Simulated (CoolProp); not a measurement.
A single-stage vapour-compression cycle with the fluid: evaporating at 193.15 K (dew point), condensing at 218.15 K (bubble point), superheat 10 K, subcooling 5 K, compressor efficiency 0.75, no pressure losses. The same conditions are run with several fluids, on thermodynamics alone (safety and materials aside).

The numbers come from the reference Helmholtz-energy equation of state of each fluid (propane: Lemmon 2009; R125: Lemmon 2005; CF4 (R14): Platzer 1990; CHF3 (R23): Penoncello 2003; R115: Lemmon 2016; CH2F2 (R32): Tillner-Roth 1997) in CoolProp. The equations of Platzer and Polt are older, rougher fits.

Rank propane, R125, CF4 (R14), CHF3 (R23), R115, CH2F2 (R32) by cooling COP, highest first.

R115 (5.43), R125 (5.37), propane (5.34), CHF3 (R23) (5.13), CH2F2 (R32) (5.03), CF4 (R14) (4.25)

```csv
fluid,pressure ratio,discharge temperature (K),refrigerating effect (kJ/kg),volumetric capacity (kJ/m³)
propane,4.23,262.2,432,148
R125,4.61,250.4,165,183
CF4 (R14),2.35,248.0,80.3,6140
CHF3 (R23),3.42,271.5,219,1070
R115,4.56,242.6,128,121
CH2F2 (R32),4.57,303.6,387,225
```
